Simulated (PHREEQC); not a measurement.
0.93 g of hydrous ferric oxide (600 m²/g; 0.2 weak and 0.005 strong sites per Fe, Dzombak-Morel constants, diffuse double layer) in 1 kg of water with 0.005 mol/kgw of an inert sodium salt and 0.00011 mol ZnSO4, 0.00031 mol H3BO3 and 3.1e-06 mol NaAsO2, at 25 °C; the pH is set by adding NaOH or the inert anion's acid. The system is closed to oxygen. No CO2 enters from the air. Nothing may precipitate in this run.

Equilibrium calculation in PHREEQC: ion-association model, wateq4f.dat.

```tsv
pH	S sorbed (%)	Zn sorbed (%)	B sorbed (%)	As sorbed (%)
4	100.0	0.1	0.3	99.5
4.75	99.9	2.3	0.5	99.7
5.12	99.8	8.8	0.5	99.7
5.88	97.8	42.2	0.6	99.7
6.25	92.2	61.7	0.6	99.7
7	47.5	95.2	0.6	99.7
7.75	5.0	99.8	0.6	99.7
8.12	1.1	99.9	0.6	99.7
8.88	0.0	100.0	0.4	99.6
9.25	0.0	100.0	0.3	99.4
10	0.0	100.0	0.1	97.8
```
